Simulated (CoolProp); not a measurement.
The fluid at 438.64 K and 4.49 MPa is throttled through a valve to 2.9 MPa with no heat exchange. The same conditions are run with several fluids, on thermodynamics alone (safety and materials aside).

Values from CoolProp's reference Helmholtz-energy equation of state of each fluid (R124: de Vries 1995; dry air: Lemmon 2000; n-perfluoropentane: Gao 2022; R1234ze(Z): Akasaka 2019; neopentane: Lemmon 2006). Blends and air are pseudo-pure fits.

Question: Rank R124, dry air, n-perfluoropentane, R1234ze(Z), neopentane by temperature change (K), highest first.

Answer: dry air (-1.1), n-perfluoropentane (-5.2), neopentane (-11.0), R124 (-15.6), R1234ze(Z) (-26.3)

```
fluid                                    final phase  final density (kg/m³)
------------------  --------------------------------  ---------------------
R124                                             gas                    151
dry air                                          gas                   22.9
n-perfluoropentane                     supercritical                    836
R1234ze(Z)          two-phase, vapour fraction 0.885                    217
neopentane          two-phase, vapour fraction 0.245                    245
```
